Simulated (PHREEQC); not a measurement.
A made-up water analysis in mg/L, 70 °C, pH 2.16, pe 8.4:

```tsv
constituent	mg/L
Na	33.7
K	137
Ca	21.6
Mg	13.2
Cl	45.3
S(6) as SO4	938
Ba	2.75
Zn	2.13
O(0) (dissolved oxygen)	0.107
Li	0.0202
Cd	1.6
Sr	0.829
```

Valence states are taken as typed.

Computed with PHREEQC (ion-association model, wateq4f.dat).

This is a speciation only: nothing precipitates in the calculation.

### Question
Order these S species by the share of S that they hold, largest first: KSO4-, MgSO4, SO4-2, HSO4-, CaSO4.

### Answer
HSO4- (54 %), SO4-2 (40 %), MgSO4 (2.5 %), CaSO4 (1.4 %), KSO4- (1.1 %)

The pH is 2.16 and the ionic strength 0.0190 mol/kgw. The solution is supersaturated, for example in Barite, so a real one may precipitate; this is no full list. Species that the database lacks are ignored. Constants without temperature data keep their 25 °C values here.
